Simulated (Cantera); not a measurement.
A closed system holds: 1 mol SiF4, a varied amount of C2H2, 1200 mol H2, held at 60.0 Torr.

These are equilibrium values from Cantera (NASA tables, ideal gas, pure condensed phases), not measurements of a reactor. Candidate condensed phases: C, C6H6, C7H8, C8H18, Si, SiC; 113 gas species. The tables' values for SiF2, SiF3 are old estimates. Equilibrium is a limit: real reactors are often held back by kinetics, nucleation or transport.

Stable condensed phases, one row left out:

```
T in K \ n(C2H2) in mol
         0.15 0.19 0.23 0.28 0.34 0.42 0.51 0.63 0.77 0.94  1.2  1.4
   1823     A    A    A    A    A    A    A    A    B    B    B    B
   1773     A    A    A    A    A    A    A    A    B    B    B    B
   1673     A    A    A    A    A    A    A    B    B    B    B    B
   1623     A    A    A    A    A    A    A    B    B    B    B    B
   1573     A    A    A    A    A    A    A    B    B    B    B    B
   1523     A    A    A    A    A    A    A    B    B    B    B    B
   1473     A    A    A    A    A    A    B    B    B    B    B    B
   1423     A    A    A    A    A    A    B    B    B    B    B    B
```

A: SiC; B: C + SiC.

Give the row for 1723 K.

0.15: SiC; 0.19: SiC; 0.23: SiC; 0.28: SiC; 0.34: SiC; 0.42: SiC; 0.51: SiC; 0.63: C + SiC; 0.77: C + SiC; 0.94: C + SiC; 1.2: C + SiC; 1.4: C + SiC.
